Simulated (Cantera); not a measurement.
Source: NASA polynomial tables (part measured, part estimated), evaluated in Cantera. Values are per mole of reaction as written; species without (g) are pure solids or liquids, kept so even where they would boil at 1 bar. VO: taken at fixed stoichiometry.

2 VO2(g) → V2O3 + O(g)

| T (K) | ΔH° (kJ) | ΔS° (J/K) | ΔG° (kJ) | log10 K | condensed phases |
|---|---|---|---|---|---|
| 300 | -504.3 | -271.1 | -423.0 | 73.64 | V2O3(s) |
| 2673 | [?] | [?] | [?] | [?] | V2O3(l) |
| 2773 | [?] | [?] | [?] | [?] | V2O3(l) |
| 2873 | -235.2 | -102.0 | 57.9 | -1.05 | V2O3(l) |
| 2973 | -229.0 | -99.9 | 68.0 | -1.20 | V2O3(l) |

Task: What belongs in the gaps?

Result: 
- 2673, ΔH° (kJ): -247.6
- 2673, ΔS° (J/K): -106.5
- 2673, ΔG° (kJ): 37.1
- 2673, log10 K: -0.72
- 2773, ΔH° (kJ): -241.4
- 2773, ΔS° (J/K): -104.2
- 2773, ΔG° (kJ): 47.6
- 2773, log10 K: -0.90
